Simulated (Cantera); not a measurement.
Cantera run, input and output.

```python
import numpy as np
import cantera as ct

gas = ct.Solution("gri30.yaml")
gas.TPX = 450, 650000, {'C2H4': 1, 'O2': 3.37, 'N2': 12.7}
flame = ct.FreeFlame(gas, width=0.011)
flame.set_refine_criteria(ratio=3, slope=0.08, curve=0.16)
flame.transport_model = "mixture-averaged"
flame.solve(loglevel=0, auto=True)
z, T = flame.grid, flame.T
thick = (T[-1] - T[0]) / np.gradient(T, z).max()
show = ['C2H4', 'O2', 'HCN', 'CH2CO', 'NO', 'H']
print(f"laminar burning velocity  {flame.velocity[0] * 100:.3f} cm/s")
print(f"burnt temperature         {T[-1]:.1f} K")
print(f"thermal thickness         {thick * 1e3:.4f} mm")
print(f"grid points               {len(z)}")
z0 = z[flame.heat_release_rate.argmax()]
print(f"{'z/mm':>9s}{'T/K':>9s}{'u/(m/s)':>9s}" + "".join(f"{s:>11s}" for s in show))
rows = []
for k in (-3, -2, -1.5, -1, -0.5, -0.25, 0, 0.25, 0.5, 1, 2, 4, 8):
    zz = z0 + k * thick
    rows.append([k * thick, np.interp(zz, z, T), np.interp(zz, z, flame.velocity),
                 *(np.interp(zz, z, flame.X[gas.species_index(s)]) for s in show)])
    print(f"{rows[-1][0] * 1e3:9.3f}{rows[-1][1]:9.1f}{rows[-1][2]:9.3f}" + "".join(f"{x:11.3e}" for x in rows[-1][3:]))
```

Output:

```
laminar burning velocity  92.012 cm/s
burnt temperature         2415.4 K
thermal thickness         0.0518 mm
grid points               146
     z/mm      T/K  u/(m/s)       C2H4         O2        HCN      CH2CO         NO          H
   -0.155    450.1    0.921  5.856e-02  1.974e-01  8.266e-12  1.160e-08  2.288e-11  1.088e-15
   -0.104    451.5    0.924  5.851e-02  1.971e-01  1.642e-10  2.830e-07  3.562e-10  1.672e-13
   -0.078    455.0    0.932  5.842e-02  1.967e-01  6.625e-10  1.263e-06  1.290e-09  1.875e-12
   -0.052    480.7    0.987  5.785e-02  1.946e-01  6.029e-09  1.441e-05  1.038e-08  1.310e-10
   -0.026    760.8    1.582  4.903e-02  1.716e-01  1.206e-07  4.472e-04  3.625e-07  2.040e-06
   -0.013   1188.2    2.502  3.019e-02  1.338e-01  4.081e-07  1.897e-03  1.923e-06  2.037e-04
    0.000   1630.2    3.473  8.485e-03  9.009e-02  1.011e-06  2.676e-03  5.007e-06  1.371e-03
    0.013   1874.6    4.001  7.688e-04  6.221e-02  1.444e-06  8.558e-04  1.003e-05  2.802e-03
    0.026   1980.0    4.206  2.785e-05  4.922e-02  8.797e-07  1.086e-04  1.567e-05  3.466e-03
    0.052   2093.0    4.405  3.003e-08  3.928e-02  1.382e-07  1.048e-06  2.491e-05  3.333e-03
    0.104   2212.8    4.616  4.702e-13  3.260e-02  4.022e-09  3.593e-10  3.923e-05  2.178e-03
    0.207   2310.1    4.788  3.507e-19  2.824e-02  4.987e-11  7.287e-15  6.110e-05  1.050e-03
    0.415   2374.6    4.900  2.793e-24  2.529e-02  1.565e-11  1.751e-17  9.340e-05  4.835e-04
```

Model: GRI-Mech 3.0 (53 species, 325 reactions), integrated in Cantera. GRI-Mech 3.0 was tuned for natural gas; its chemistry of ethylene as a main component is partial and can be far from experiment. Burning velocities carry a grid error of a few per cent, more on coarse grids.
